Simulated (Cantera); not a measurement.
A closed system holds: 1 mol c-C4F8, 0.4 mol H2, 0.05 mol F2, held at 13300 Pa.

Cantera equilibrium calculation (NASA polynomials, part measured and part estimated; ideal gas, pure solids and liquids). Candidate condensed phases: C, C6H6, C7H8, C8H18; 95 gas species. The feed counts by its element totals alone. Gases not in the tables: C2F6 and larger saturated fluorocarbons. Rates play no part. All values below are at 1923 K.

Base state: CF4 0.681, HF 0.302, CF2 0.0130, F 0.00217, CF3 0.00209 (mole fractions); condensed: C(graphite).

Q: What changes in the equilibrium state with this change: c-C4F8 replaced by CHF3?

A: 
```tsv
species	before	after
HF	0.302	0.843
CF4	0.681	0.148
CF2	0.0130	0.00606
CF3	0.00209	0.000668
F	0.00217	0.00148
CHF3	8.69e-6	1.13e-5
C(graphite), mol	2.16	0.669
```
